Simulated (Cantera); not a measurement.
# Reactions in the system Cl-N-O-Si

Cantera with NASA thermochemical tables; ideal gases at 1 bar, condensed phases pure. Values are per mole of reaction as written; species without (g) are pure solids or liquids, kept so even where they would boil at 1 bar.

NO(g) + 2 SiCl2(g) + N(g) = Si2N2O + 4 Cl(g)

```tsv
T (K)	ΔH° (kJ)	ΔS° (J/K)	ΔG° (kJ)	log10 K
1250	-657.7	-178.0	-435.2	18.18
1275	-656.7	-177.2	-430.7	17.65
1300	-655.7	-176.4	-426.3	17.13
1325	-654.7	-175.7	-421.9	16.63
1350	-653.7	-174.9	-417.5	16.16
1375	-652.7	-174.2	-413.2	15.70
1400	-651.6	-173.4	-408.8	15.25
1425	-650.6	-172.7	-404.5	14.83
```

O2(g) + 3 Cl2(g) + Si3N4 = 3 SiCl2(g) + 2 N2O(g)

```
T (K)  ΔH° (kJ)  ΔS° (J/K)  ΔG° (kJ)  log10 K
-----  --------  ---------  --------  -------
1250      389.0      282.7      35.6    -1.49
1275      388.2      282.1      28.5    -1.17
1300      387.4      281.5      21.5    -0.86
1325      386.6      280.9      14.4    -0.57
1350      385.8      280.3       7.4    -0.29
1375      384.9      279.6       0.4    -0.02
1400      384.1      279.0      -6.6     0.24
1425      383.2      278.4     -13.5     0.50
```

3 Cl2(g) + 6 Si2N2O = 2 O3(g) + 3 Si3N4 + 3 SiCl2(g)

```csv
T (K),ΔH° (kJ),ΔS° (J/K),ΔG° (kJ),log10 K
1250,3162.3,621.8,2385.1,-99.67
1275,3161.0,620.7,2369.6,-97.08
1300,3159.6,619.6,2354.1,-94.59
1325,3158.3,618.6,2338.6,-92.19
1350,3157.0,617.6,2323.2,-89.89
1375,3155.7,616.7,2307.7,-87.67
1400,3154.4,615.7,2292.3,-85.53
1425,3153.1,614.8,2277.0,-83.46
```
